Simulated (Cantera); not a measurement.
# Reactions in the system Cr-H-N-O

Cantera with NASA thermochemical tables; ideal gases at 1 bar, condensed phases pure. Values are per mole of reaction as written; species without (g) are pure solids or liquids, kept so even where they would boil at 1 bar.

4 CrN + OH(g) ⇌ N2O(g) + H(g) + 2 Cr2N

| T (K) | ΔH° (kJ) | ΔS° (J/K) | ΔG° (kJ) | log10 K |
|---|---|---|---|---|
| 300 | 478.3 | 131.7 | 438.8 | -76.39 |
| 498 | 474.3 | 120.8 | 414.1 | -43.44 |
| 598 | 474.0 | 120.2 | 402.1 | -35.12 |
| 698 | 474.0 | 120.2 | 390.1 | -29.19 |
| 798 | 474.4 | 120.7 | 378.1 | -24.75 |
| 898 | 475.2 | 121.7 | 365.9 | -21.29 |
| 998 | 476.5 | 123.0 | 353.7 | -18.51 |
| 1098 | 478.0 | 124.5 | 341.3 | -16.24 |
| 1198 | 479.9 | 126.1 | 328.8 | -14.34 |
| 1298 | 482.1 | 127.9 | 316.1 | -12.72 |
| 1398 | 484.7 | 129.8 | 303.2 | -11.33 |

Cr2O3 + 4 H2O(g) + N2O(g) ⇌ 4 H2O2(g) + 2 CrN

| T (K) | ΔH° (kJ) | ΔS° (J/K) | ΔG° (kJ) | log10 K |
|---|---|---|---|---|
| 300 | 1240.9 | -42.7 | 1253.7 | -218.29 |
| 498 | 1238.7 | -48.8 | 1263.0 | -132.47 |
| 598 | 1238.6 | -49.0 | 1267.9 | -110.75 |
| 698 | 1238.8 | -48.7 | 1272.8 | -95.25 |
| 798 | 1239.3 | -48.1 | 1277.6 | -83.63 |
| 898 | 1239.9 | -47.3 | 1282.4 | -74.59 |
| 998 | 1240.7 | -46.5 | 1287.1 | -67.36 |
| 1098 | 1241.5 | -45.7 | 1291.7 | -61.45 |
| 1198 | 1242.4 | -44.9 | 1296.2 | -56.52 |
| 1298 | 1243.3 | -44.2 | 1300.7 | -52.34 |
| 1398 | 1244.3 | -43.5 | 1305.1 | -48.76 |
